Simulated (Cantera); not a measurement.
Source: NASA polynomial tables (part measured, part estimated), evaluated in Cantera. Values are per mole of reaction as written; species without (g) are pure solids or liquids, kept so even where they would boil at 1 bar. TiC: taken at fixed stoichiometry.

7 TiCl2 + CCl4(g) = TiC + 6 TiCl3(g)

```csv
T (K),ΔH° (kJ),ΔS° (J/K),ΔG° (kJ),log10 K
300,…,…,…,…
498,…,…,…,…
598,255.3,937.1,-305.1,26.65
698,244.8,920.9,-398.0,29.78
798,233.3,905.6,-489.3,32.03
898,220.9,890.8,-579.1,33.69
998,…,…,…,…
1098,…,…,…,…
1198,176.0,848.0,-839.9,36.62
```

### Question
Fill in the missing entries.

### Answer

- 300, ΔH° (kJ): 283.9
- 300, ΔS° (J/K): 1003.4
- 300, ΔG° (kJ): -17.1
- 300, log10 K: 2.98
- 498, ΔH° (kJ): 265.1
- 498, ΔS° (J/K): 955.0
- 498, ΔG° (kJ): -210.5
- 498, log10 K: 22.08
- 998, ΔH° (kJ): 207.2
- 998, ΔS° (J/K): 876.4
- 998, ΔG° (kJ): -667.5
- 998, log10 K: 34.93
- 1098, ΔH° (kJ): 192.2
- 1098, ΔS° (J/K): 862.1
- 1098, ΔG° (kJ): -754.4
- 1098, log10 K: 35.89
